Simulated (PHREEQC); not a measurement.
Part of a PHREEQC output (ion-association model, phreeqc.dat) (species under 1e-09 mol/kgw left out):

```
Initial solution 1.

-----------------------------Solution composition------------------------------

	Elements           Molality       Moles

	Cl                1.968e-02   1.968e-02
	Cu(2)             8.600e-02   8.600e-02
	N(5)              1.720e-01   1.720e-01
	Na                6.800e-04   6.800e-04

----------------------------Description of solution----------------------------

                                       pH  =   1.835      Charge balance
                                       pe  =   4.000
    Specific Conductance (µS/cm,  76°C)  = 47335
                        Density (g/cm³)  =   0.98711
                               Volume (L)  =   1.03014
                        Activity of water  =   0.995
                 Ionic strength (mol/kgw)  =   2.648e-01
                       Mass of water (kg)  =   1.000e+00
                 Total alkalinity (eq/kg)  =  -1.900e-02
                       Temperature (°C)  =  76.00
                  Electrical balance (eq)  =  -1.533e-16
 Percent error, 100*(Cat-|An|)/(Cat+|An|)  =  -0.00
                               Iterations  =   9
                                  Total H  = 1.110314e+02
                                  Total O  = 5.602222e+01

----------------------------Distribution of species----------------------------

                                               Log       Log       Log    mole V
   Species          Molality    Activity  Molality  Activity     Gamma  cm³/mol

   H+              1.900e-02   1.463e-02    -1.721    -1.835    -0.114      0.00
   H2O             5.551e+01   9.951e-01     1.744    -0.002     0.000     18.49
Cl            1.968e-02
   Cl-             1.323e-02   8.858e-03    -1.879    -2.053    -0.174     18.23
   CuCl+           6.392e-03   4.304e-03    -2.194    -2.366    -0.172     -5.94
   CuCl2           3.085e-05   3.278e-05    -4.511    -4.484     0.026     65.16
   CuCl3-          3.311e-09   2.229e-09    -8.480    -8.652    -0.172     (0)
Cu(2)         8.600e-02
   Cu+2            7.958e-02   2.140e-02    -1.099    -1.670    -0.570    -26.64
   CuCl+           6.392e-03   4.304e-03    -2.194    -2.366    -0.172     -5.94
   CuCl2           3.085e-05   3.278e-05    -4.511    -4.484     0.026     65.16
   Cu2(OH)2+2      2.718e-08   7.000e-09    -7.566    -8.155    -0.589     (0)
   CuOH+           2.162e-08   1.456e-08    -7.665    -7.837    -0.172     (0)
   CuCl3-          3.311e-09   2.229e-09    -8.480    -8.652    -0.172     (0)
N(5)          1.720e-01
   NO3-            1.720e-01   1.107e-01    -0.764    -0.956    -0.191     32.63
Na            6.800e-04
   Na+             6.800e-04   4.828e-04    -3.167    -3.316    -0.149      0.58

------------------------------Saturation indices-------------------------------

  Phase               SI** log IAP   log K(349 K,   1 atm)

  H2(g)           -11.88    -15.01   -3.13  H2
  H2O(g)           -0.41     -0.00    0.40  H2O
  Halite           -6.97     -5.37    1.61  NaCl
  O2(g)           -45.21    -48.31   -3.10  O2

**For a gas, SI = log10(fugacity). Fugacity = pressure * phi / 1 atm.
  For ideal gases, phi = 1.
```

Problem. What share of the Cu does its main species hold, and what mean charge does dissolved Cu carry?

Solution. Cu+2 holds 93 % of the Cu; over all its species the charge per Cu is 1.92.

This is a speciation only: nothing precipitates in the calculation. Constants without temperature data keep their 25 °C values here. Rows of some solids may be left out of the saturation table. The pe isn't typed and stays at its default of 4, so the indices of metals, sulfur and redox gases mean little. Solids whose constants lack an enthalpy keep their 25 °C log K in the table.
